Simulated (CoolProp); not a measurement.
A simple Rankine cycle with diethyl ether: condensing at 305.15 K, boiler at 0.474 MPa, turbine inlet 364.6 K, turbine efficiency 0.7, pump efficiency 0.8, no recuperator. Each further row changes one setting.

Values from CoolProp's reference Helmholtz-energy equation of state, Thol 2014.

```csv
case,thermal efficiency (%),net work (kJ/kg),heat in (kJ/kg),turbine exit temperature (K),volume ratio over the turbine
as stated,8.9,40.3,451,333.8,5.16
turbine inlet 384.6 K,8.8,43.4,[?],354.6,5.09
condensing temperature 297.15 K,10.1,47.6,470,329.0,[?]
boiler pressure 0.332 MPa,7.1,32.7,[?],341.6,3.55
turbine efficiency 0.6,7.6,34.5,451,337.0,5.22
```

**Question.** Some entries are withheld; supply them.

**Answer.** 
- turbine inlet 384.6 K, heat in (kJ/kg): 492
- condensing temperature 297.15 K, volume ratio over the turbine: 6.91
- boiler pressure 0.332 MPa, heat in (kJ/kg): 458
